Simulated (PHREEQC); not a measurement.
PHREEQC input (ion-association model, wateq4f.dat):

```
SOLUTION 1
  temp 5
  units mmol/kgw
  pH 7 charge
  F 42.6
  Si 5.8
  S(6) 0.22
  C(4) 1 CO2(g) -2
END
```

Output:

```
Initial solution 1.

-----------------------------Solution composition------------------------------

	Elements           Molality       Moles

	C(4)              6.399e-04   6.399e-04  Equilibrium with CO2(g)
	F                 4.260e-02   4.260e-02
	S(6)              2.200e-04   2.200e-04
	Si                5.800e-03   5.800e-03

----------------------------Description of solution----------------------------

                                       pH  =   1.947      Charge balance
                                       pe  =   4.000
                        Activity of water  =   1.000
                 Ionic strength (mol/kgw)  =   1.856e-02
                       Mass of water (kg)  =   1.000e+00
                 Total alkalinity (eq/kg)  =  -4.304e-02
                       Total CO2 (mol/kg)  =   6.399e-04
                       Temperature (°C)  =   5.00
                  Electrical balance (eq)  =   2.987e-13
 Percent error, 100*(Cat-|An|)/(Cat+|An|)  =   0.00
                               Iterations  =   8
                                  Total H  = 1.110323e+02
                                  Total O  = 5.550838e+01

----------------------------Distribution of species----------------------------

                                               Log       Log       Log    mole V
   Species          Molality    Activity  Molality  Activity     Gamma  cm³/mol

   H+              1.262e-02   1.129e-02    -1.899    -1.947    -0.048      0.00
   OH-             1.875e-13   1.640e-13   -12.727   -12.785    -0.058     (0)
   H2O             5.551e+01   9.995e-01     1.744    -0.000     0.000     18.02
C(4)          6.399e-04
   CO2             6.398e-04   6.426e-04    -3.194    -3.192     0.002     (0)
   HCO3-           1.963e-08   1.732e-08    -7.707    -7.761    -0.054     (0)
   CO3-2           7.058e-17   4.279e-17   -16.151   -16.369    -0.217     (0)
F             4.260e-02
   HF              6.675e-03   6.703e-03    -2.176    -2.174     0.002     (0)
   SiF6-2          5.799e-03   3.491e-03    -2.237    -2.457    -0.220     (0)
   F-              6.385e-04   5.583e-04    -3.195    -3.253    -0.058     (0)
   H2F2            2.320e-04   2.330e-04    -3.634    -3.633     0.002     (0)
   HF2-            1.334e-05   1.166e-05    -4.875    -4.933    -0.058     (0)
H(0)          2.226e-15
   H2              1.113e-15   1.118e-15   -14.954   -14.952     0.002     (0)
O(0)          0.000e+00
   O2              0.000e+00   0.000e+00   -69.398   -69.396     0.002     (0)
S(6)          2.200e-04
   SO4-2           1.462e-04   8.786e-05    -3.835    -4.056    -0.221     (0)
   HSO4-           7.378e-05   6.484e-05    -4.132    -4.188    -0.056     (0)
Si            5.800e-03
   SiF6-2          5.799e-03   3.491e-03    -2.237    -2.457    -0.220     (0)
   H4SiO4          6.467e-07   6.494e-07    -6.189    -6.187     0.002     (0)
   H3SiO4-         4.362e-15   3.824e-15   -14.360   -14.418    -0.057     (0)
   H2SiO4-2        8.746e-27   5.303e-27   -26.058   -26.276    -0.217     (0)

------------------------------Saturation indices-------------------------------

  Phase               SI** log IAP   log K(278 K,   1 atm)

  Chalcedony       -2.39     -6.19   -3.80  SiO2
  CO2(g)           -2.00     -3.19   -1.19  CO2
  Cristobalite     -2.31     -6.19   -3.88  SiO2
  H2(g)           -11.89    -14.95   -3.06  H2
  H2O(g)           -2.06     -0.00    2.06  H2O
  O2(g)           -66.68    -69.40   -2.71  O2
  Quartz           -1.89     -6.19   -4.30  SiO2
  Silicagel        -2.94     -6.19   -3.25  SiO2
  SiO2(a)          -3.30     -6.19   -2.89  SiO2

**For a gas, SI = log10(fugacity). Fugacity = pressure * phi / 1 atm.
  For ideal gases, phi = 1.
```

No solid was allowed to form. Complexes and solids missing from the database can't appear. At this temperature some constants are extrapolated from 25 °C, and those without enthalpy data are left unchanged. SiF6-2 is the database's only silicon fluoride. Rows of some solids may be left out of the saturation table. The pe isn't typed and stays at its default of 4, so the indices of metals, sulfur and redox gases mean little. Solids whose constants lack an enthalpy keep their 25 °C log K in the table.
